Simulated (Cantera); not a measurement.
Input: 1 mol CHF3, equilibrated at 2225 K and 11000 Pa.

These are equilibrium values from Cantera (NASA tables, ideal gas, pure condensed phases), not measurements of a reactor. Gases not in the tables: C2F6 and larger saturated fluorocarbons. Rates play no part.

| species | before | after |
|---|---|---|
| HF | 0.621 | 0.665 |
| CF4 | 0.253 | 0.331 |
| CF2 | 0.0897 | 0.00299 |
| F | 0.0289 | 0.000527 |
| CF | 0.000361 | 8.02e-7 |
| CF3 | 0.00704 | 0.000480 |
| CHF3 | 1.45e-5 | 9.99e-6 |
| C(graphite), mol | 0.436 | 0.498 |
Gas species are given as mole fractions.

### Question
Which change was made?
A. temperature from 2225 K to 850 K
B. temperature from 2225 K to 1798 K
C. temperature from 2225 K to 1173 K
D. temperature from 2225 K to 875 K

### Answer
B, temperature from 2225 K to 1798 K
